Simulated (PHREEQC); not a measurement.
Predominance of Mn at 25 °C: total Mn 1e-05 mol/kgw, S(6) 0.0083, F 0.00054, in an inert sodium salt; pH is set by adding NaOH or an inert acid, and the ionic strength runs from 0.035 to 0.17 mol/kgw over the map. No CO2 enters from the air. The second axis is pe, inside the stability field of water, with full redox equilibrium; S(-2) is shut off. Solids allowed: Pyrochroite, Pyrolusite, Manganite, Hausmannite, Bixbyite. Others were left out.  Each point names the form that holds most of the Mn.

All values are PHREEQC results (ion-association model, wateq4f.dat), not measurements.

Which form predominates at each of these points? (1) pH 7, pe 5 (Eh 0.30 V); (2) pH 12, pe 6.5 (Eh 0.38 V); (3) pH 13, pe -7 (Eh -0.41 V); (4) pH 13, pe -11.5 (Eh -0.68 V).

(1) Mn+2; (2) Pyrolusite (solid); (3) Pyrochroite (solid); (4) Pyrochroite (solid).

Phases and species missing from the database can't appear, and slow reactions may keep a real system off this map.
